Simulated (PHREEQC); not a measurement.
PHREEQC input (ion-association model, wateq4f.dat):

```
SOLUTION 1
  temp 59
  units mol/kgw
  pH 7 charge
  N(5) 0.48
  Ni 0.24
END
```

Output (species under 1e-10 mol/kgw left out):

```
Initial solution 1.

-----------------------------Solution composition------------------------------

	Elements           Molality       Moles

	N(5)              4.800e-01   4.800e-01
	Ni                2.400e-01   2.400e-01

----------------------------Description of solution----------------------------

                                       pH  =   5.040      Charge balance
                                       pe  =   4.000
                        Activity of water  =   0.988
                 Ionic strength (mol/kgw)  =   7.200e-01
                       Mass of water (kg)  =   1.000e+00
                 Total alkalinity (eq/kg)  =  -8.275e-15
                       Temperature (°C)  =  59.00
                  Electrical balance (eq)  =   5.140e-14
 Percent error, 100*(Cat-|An|)/(Cat+|An|)  =   0.00
                               Iterations  =   7
                                  Total H  = 1.110125e+02
                                  Total O  = 5.694623e+01

----------------------------Distribution of species----------------------------

                                               Log       Log       Log    mole V
   Species          Molality    Activity  Molality  Activity     Gamma  cm³/mol

   H+              1.231e-05   9.121e-06    -4.910    -5.040    -0.130      0.00
   OH-             1.626e-08   9.530e-09    -7.789    -8.021    -0.232     (0)
   H2O             5.551e+01   9.878e-01     1.744    -0.005     0.000     18.31
N(5)          4.800e-01
   NO3-            4.800e-01   2.701e-01    -0.319    -0.568    -0.250     (0)
Ni            2.400e-01
   Ni+2            2.400e-01   7.090e-02    -0.620    -1.149    -0.530     (0)
   NiOH+           1.229e-05   9.061e-06    -4.910    -5.043    -0.132     (0)

------------------------------Saturation indices-------------------------------

  Phase               SI** log IAP   log K(332 K,   1 atm)

  Bunsenite        -1.73      8.93   10.66  NiO
  H2(g)           -18.08    -21.36   -3.28  H2
  H2O(g)           -0.73     -0.01    0.72  H2O
  Ni(OH)2          -4.16      8.92   13.08  Ni(OH)2
  O2(g)           -36.76    -39.82   -3.06  O2

**For a gas, SI = log10(fugacity). Fugacity = pressure * phi / 1 atm.
  For ideal gases, phi = 1.
```

This is a speciation only: nothing precipitates in the calculation. Caution: at this ionic strength the ion-association model is outside its range; a Pitzer model would be the better tool where its parameters exist. Species that the database lacks are ignored. At this temperature some constants are extrapolated from 25 °C, and those without enthalpy data are left unchanged. Rows of some solids may be left out of the saturation table. The pe isn't typed and stays at its default of 4, so the indices of metals, sulfur and redox gases mean little. Solids whose constants lack an enthalpy keep their 25 °C log K in the table.
